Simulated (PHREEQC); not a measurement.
PHREEQC input (ion-association model, phreeqc.dat):

```
SOLUTION 1
  temp 25
  units mmol/kgw
  pH 7 charge
  Cl 68
  Sr 34
  S(6) 8.5
  Na 17
END
```

Output (species under 1e-08 mol/kgw left out):

```
Initial solution 1.

-----------------------------Solution composition------------------------------

	Elements           Molality       Moles

	Cl                6.800e-02   6.800e-02
	Na                1.700e-02   1.700e-02
	S(6)              8.500e-03   8.500e-03
	Sr                3.400e-02   3.400e-02

----------------------------Description of solution----------------------------

                                       pH  =   7.002      Charge balance
                                       pe  =   4.000
    Specific Conductance (µS/cm,  25°C)  = 7968
                        Density (g/cm³)  =   1.00274
                               Volume (L)  =   1.00384
                        Activity of water  =   0.998
                 Ionic strength (mol/kgw)  =   1.125e-01
                       Mass of water (kg)  =   1.000e+00
                 Total alkalinity (eq/kg)  =   2.143e-18
                       Temperature (°C)  =  25.00
                  Electrical balance (eq)  =  -7.978e-14
 Percent error, 100*(Cat-|An|)/(Cat+|An|)  =  -0.00
                               Iterations  =   5
                                  Total H  = 1.110124e+02
                                  Total O  = 5.554022e+01

----------------------------Distribution of species----------------------------

                                               Log       Log       Log    mole V
   Species          Molality    Activity  Molality  Activity     Gamma  cm³/mol

   OH-             1.347e-07   1.014e-07    -6.871    -6.994    -0.123     -3.70
   H+              1.214e-07   9.962e-08    -6.916    -7.002    -0.086      0.00
   H2O             5.551e+01   9.979e-01     1.744    -0.001     0.000     18.07
Cl            6.800e-02
   Cl-             6.800e-02   5.155e-02    -1.167    -1.288    -0.120     18.36
Na            1.700e-02
   Na+             1.686e-02   1.312e-02    -1.773    -1.882    -0.109     -1.07
   NaSO4-          1.412e-04   1.103e-04    -3.850    -3.957    -0.107     16.49
S(6)          8.500e-03
   SO4-2           4.681e-03   1.677e-03    -2.330    -2.775    -0.446     15.66
   SrSO4           3.677e-03   3.774e-03    -2.434    -2.423     0.011     24.24
   NaSO4-          1.412e-04   1.103e-04    -3.850    -3.957    -0.107     16.49
   HSO4-           2.097e-08   1.625e-08    -7.678    -7.789    -0.111     40.55
Sr            3.400e-02
   Sr+2            3.032e-02   1.154e-02    -1.518    -1.938    -0.420    -17.10
   SrSO4           3.677e-03   3.774e-03    -2.434    -2.423     0.011     24.24

------------------------------Saturation indices-------------------------------

  Phase               SI** log IAP   log K(298 K,   1 atm)

  Celestite         1.94     -4.71   -6.66  SrSO4
  H2(g)           -22.05    -25.15   -3.10  H2
  H2O(g)           -1.50     -0.00    1.50  H2O
  Halite           -4.74     -3.17    1.57  NaCl
  O2(g)           -39.18    -42.08   -2.89  O2

**For a gas, SI = log10(fugacity). Fugacity = pressure * phi / 1 atm.
  For ideal gases, phi = 1.
```

This is a speciation only: nothing precipitates in the calculation. The solution is supersaturated, for example in Celestite, so a real one may precipitate; this is no full list. Rows of some solids may be left out of the saturation table. The pe isn't typed and stays at its default of 4, so the indices of metals, sulfur and redox gases mean little.
